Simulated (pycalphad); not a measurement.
**Phase fractions of Al-2.58Si-4.06C (at.%)**

Source of the numbers: pycalphad with the COST 507 light-alloy database (1999); pressure 1 atm. The data set is of 1999 and partly superseded. Amounts are mole fractions of atoms.

```json
[
 {"T (K)": "1850", "LIQUID": "0.916", "AL4C3": "0.084", "AL8SIC7": "-", "FCC_A1": "-", "AL4SIC4": "-", "DIAMOND_A4": "-"},
 {"T (K)": "1775", "LIQUID": "0.911", "AL4C3": "0.089", "AL8SIC7": "-", "FCC_A1": "-", "AL4SIC4": "-", "DIAMOND_A4": "-"},
 {"T (K)": "1700", "LIQUID": "0.908", "AL4C3": "0.092", "AL8SIC7": "-", "FCC_A1": "-", "AL4SIC4": "-", "DIAMOND_A4": "-"},
 {"T (K)": "1625", "LIQUID": "0.906", "AL4C3": "0.094", "AL8SIC7": "-", "FCC_A1": "-", "AL4SIC4": "-", "DIAMOND_A4": "-"},
 {"T (K)": "1550", "LIQUID": "0.906", "AL4C3": "0.094", "AL8SIC7": "-", "FCC_A1": "-", "AL4SIC4": "-", "DIAMOND_A4": "-"},
 {"T (K)": "1475", "LIQUID": "0.905", "AL4C3": "0.095", "AL8SIC7": "-", "FCC_A1": "-", "AL4SIC4": "-", "DIAMOND_A4": "-"},
 {"T (K)": "1400", "LIQUID": "0.905", "AL4C3": "0.095", "AL8SIC7": "-", "FCC_A1": "-", "AL4SIC4": "-", "DIAMOND_A4": "-"},
 {"T (K)": "1325", "LIQUID": "0.905", "AL4C3": "0.095", "AL8SIC7": "-", "FCC_A1": "-", "AL4SIC4": "-", "DIAMOND_A4": "-"},
 {"T (K)": "1250", "LIQUID": "0.905", "AL4C3": "0.095", "AL8SIC7": "-", "FCC_A1": "-", "AL4SIC4": "-", "DIAMOND_A4": "-"},
 {"T (K)": "1175", "LIQUID": "0.905", "AL4C3": "0.095", "AL8SIC7": "-", "FCC_A1": "-", "AL4SIC4": "-", "DIAMOND_A4": "-"},
 {"T (K)": "1100", "LIQUID": "0.906", "AL4C3": "0.041", "AL8SIC7": "0.053", "FCC_A1": "-", "AL4SIC4": "-", "DIAMOND_A4": "-"},
 {"T (K)": "1025", "LIQUID": "0.907", "AL4C3": "-", "AL8SIC7": "0.093", "FCC_A1": "-", "AL4SIC4": "-", "DIAMOND_A4": "-"},
 {"T (K)": "950", "LIQUID": "0.907", "AL4C3": "-", "AL8SIC7": "0.093", "FCC_A1": "-", "AL4SIC4": "-", "DIAMOND_A4": "-"},
 {"T (K)": "875", "LIQUID": "0.082", "AL4C3": "-", "AL8SIC7": "-", "FCC_A1": "0.826", "AL4SIC4": "0.091", "DIAMOND_A4": "-"},
 {"T (K)": "800", "LIQUID": "-", "AL4C3": "-", "AL8SIC7": "-", "FCC_A1": "0.902", "AL4SIC4": "0.091", "DIAMOND_A4": "0.007"},
 {"T (K)": "725", "LIQUID": "-", "AL4C3": "-", "AL8SIC7": "-", "FCC_A1": "0.897", "AL4SIC4": "0.091", "DIAMOND_A4": "0.011"},
 {"T (K)": "650", "LIQUID": "-", "AL4C3": "-", "AL8SIC7": "0.093", "FCC_A1": "0.889", "AL4SIC4": "-", "DIAMOND_A4": "0.018"},
 {"T (K)": "575", "LIQUID": "-", "AL4C3": "-", "AL8SIC7": "0.093", "FCC_A1": "0.888", "AL4SIC4": "-", "DIAMOND_A4": "0.019"},
 {"T (K)": "500", "LIQUID": "-", "AL4C3": "-", "AL8SIC7": "0.093", "FCC_A1": "0.887", "AL4SIC4": "-", "DIAMOND_A4": "0.020"}
]
```

Database names, with the compositions (at.%) that they take in these runs: AL4C3: Al 57 C 43; AL8SIC7: Al 50 C 44 Si 6; AL4SIC4: Al 44 C 44 Si 11. FCC_A1 is fcc; DIAMOND_A4 is diamond (Si).
